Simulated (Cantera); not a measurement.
Predominance diagram of Zr at 700 K against the partial pressures of O2 and N2 (log10, bar). Cantera with NASA thermochemical tables; ideal gases at 1 bar, condensed phases pure. Candidates: Zr(α), ZrN(s), ZrO2(monoclinic). Only these pure phases compete in this equilibrium. ZrN: taken at fixed stoichiometry.

Q: Which phase is stable at these pairs, and which metal-bearing vapour leads over it? (-28, -25.5); (-36.8, 0); (-25.1, -2.5); (-60, -2.5); (-13.5, -15.3); (-54.2, -5.1); (-60, -10.2)

A: 
```csv
log p(O2),log p(N2),phase,chief vapour,log p (bar)
-28,-25.5,ZrO2(monoclinic),ZrO2,-49.1
-36.8,0,ZrO2(monoclinic),ZrO2,-49.1
-25.1,-2.5,ZrO2(monoclinic),ZrO2,-49.1
-60,-2.5,ZrN(s),ZrO,-52.8
-13.5,-15.3,ZrO2(monoclinic),ZrO2,-49.1
-54.2,-5.1,ZrN(s),ZrO,-48.6
-60,-10.2,ZrN(s),ZrO,-49.0
```
